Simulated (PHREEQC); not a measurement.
Consider water at 25 °C with 12 mmol/kgw Pb(NO3)2. It is in equilibrium with CO2 at log p = -2 (atm). Otherwise closed; pH follows from the charge balance.

Equilibrium calculation in PHREEQC: ion-association model, phreeqc.dat.

Q: Give the saturation index SI = log(IAP/K) of Pb(OH)2 (Pb(OH)2), Cerussite (PbCO3), before anything precipitates. Which could form?

A: Pb(OH)2 -1.43; Cerussite -0.30. All of them are undersaturated. (pH 4.50.)
